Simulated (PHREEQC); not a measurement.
## Copper plating or etch bath (model solution)

Solution (25 °C): 0.0013 mol/kgw Cu(NO3)2 and 3.3e-05 mol/kgw H2SO4. Closed to the air; pH follows from the charge balance.

Computed with PHREEQC (ion-association model, phreeqc.dat).

Each row changes one thing in this solution. This is a speciation only: nothing precipitates in the calculation.

```csv
case,pH,SO4-2 (mol/kgw),HSO4- (mol/kgw)
as made,4.21,2.85e-5,1.40e-7
diluted 5-fold with water,[?],6.33e-6,7.31e-9
Cu(NO3)2 from 0.0013 to 0.00013 mol/kgw,4.19,3.21e-5,1.86e-7
Cu(NO3)2 from 0.0013 to 0.00026 mol/kgw,4.20,3.15e-5,[?]
Cu(NO3)2 replaced by Ba(NO3)2 at the same molality,4.21,2.39e-5,1.18e-7
temperature from 25 to 5 °C,4.21,[?],[?]
Cu(NO3)2 replaced by Mn(NO3)2 at the same molality,4.21,2.89e-5,[?]
```

**Question.** Complete the blanks.

**Answer.** 
- diluted 5-fold with water, pH: 4.88
- Cu(NO3)2 from 0.0013 to 0.00026 mol/kgw, HSO4- (mol/kgw): 1.77e-7
- temperature from 25 to 5 °C, SO4-2 (mol/kgw): 2.90e-5
- temperature from 25 to 5 °C, HSO4- (mol/kgw): 9.69e-8
- Cu(NO3)2 replaced by Mn(NO3)2 at the same molality, HSO4- (mol/kgw): 1.43e-7

Some of these states are supersaturated (in Barite, for instance). Away from 25 °C the constants follow the database's enthalpies or fits; those with neither stay at their 25 °C values.
